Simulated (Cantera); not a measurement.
A Cantera script and its output.

```python
import numpy as np
import cantera as ct

gas = ct.Solution("gri30.yaml")
gas.TPX = 1125, 180000, {'C2H6': 0.0042, 'O2': 0.014, 'N2': 1}
reactor = ct.IdealGasConstPressureReactor(gas, energy="off", clone=False)
net = ct.ReactorNet([reactor])
net.rtol, net.atol = 1e-08, 1e-18
show = ['C2H6', 'O2', 'N2O', 'CH4', 'H', 'HCN']
times = np.geomspace(0.0003, 3, 14)

steps = ct.SolutionArray(gas, extra=["t"])
rows = []
print(f"{'t/s':>10s}{'T/K':>9s}{'P/Pa':>11s}" + "".join(f"{s:>11s}" for s in show))
for t in times:
    while net.time < t:
        t_next = net.step()
        steps.append(gas.state, t=t_next)
    rows.append([np.interp(t, steps.t, y) for y in (steps.T, steps.P, *steps(*show).X.T)])
    print(f"{t:10.3e}{rows[-1][0]:9.1f}{rows[-1][1]:11.4g}" + "".join(f"{x:11.3e}" for x in rows[-1][2:]))
rate = np.gradient(steps.T, steps.t)
print("integrator steps:", len(steps.t))
if steps.T.max() > steps.T[0] + 200:
    print(f"time of steepest temperature rise: {steps.t[rate.argmax()]:.4e} s")
gas.TPX = 1125, 180000, {'C2H6': 0.0042, 'O2': 0.014, 'N2': 1}
gas.equilibrate("TP")
print(f"equilibrium (TP): T = {gas.T:.1f} K  " + "  ".join(f"{s} {gas[s].X[0]:.3e}" for s in show))
```

Output:

```
       t/s      T/K       P/Pa       C2H6         O2        N2O        CH4          H        HCN
 3.000e-04   1125.0    1.8e+05  4.125e-03  1.375e-02  3.893e-14  3.621e-08  1.622e-09  2.237e-21
 6.093e-04   1125.0    1.8e+05  4.124e-03  1.375e-02  2.959e-13  1.338e-07  3.786e-09  3.367e-20
 1.237e-03   1125.0    1.8e+05  4.122e-03  1.375e-02  2.311e-12  4.298e-07  9.788e-09  6.239e-19
 2.513e-03   1125.0    1.8e+05  4.114e-03  1.374e-02  1.734e-11  9.868e-07  1.962e-08  6.419e-18
 5.104e-03   1125.0    1.8e+05  4.081e-03  1.373e-02  1.020e-10  1.573e-06  4.639e-08  3.646e-17
 1.037e-02   1125.0    1.8e+05  3.745e-03  1.361e-02  5.911e-10  2.763e-06  3.153e-07  2.872e-15
 2.105e-02   1125.0    1.8e+05  6.576e-05  7.461e-03  6.254e-09  3.115e-04  7.378e-06  9.554e-10
 4.275e-02   1125.0    1.8e+05  2.305e-16  5.772e-04  1.333e-07  4.611e-09  7.509e-05  2.696e-09
 8.683e-02   1125.0    1.8e+05  5.663e-21  4.202e-06  1.854e-08  9.844e-12  1.931e-05  1.321e-09
 1.763e-01   1125.0    1.8e+05  5.437e-21  2.911e-07  5.406e-09  5.791e-12  5.165e-06  1.296e-09
 3.581e-01   1125.0    1.8e+05  5.685e-21  4.704e-08  2.374e-09  4.557e-12  1.948e-06  1.288e-09
 7.273e-01   1125.0    1.8e+05  5.110e-21  1.039e-08  1.323e-09  3.980e-12  8.150e-07  1.283e-09
 1.477e+00   1125.0    1.8e+05  3.689e-21  2.786e-09  1.002e-09  3.704e-12  3.467e-07  1.279e-09
 3.000e+00   1125.0    1.8e+05  2.137e-21  8.892e-10  1.006e-09  3.586e-12  1.462e-07  1.276e-09
integrator steps: 2950
equilibrium (TP): T = 1125.0 K  C2H6 1.270e-26  O2 6.931e-16  N2O 7.538e-16  CH4 1.463e-13  H 9.390e-10  HCN 6.103e-12
```

Detailed kinetics in Cantera: GRI-Mech 3.0 (53 species, 325 reactions).
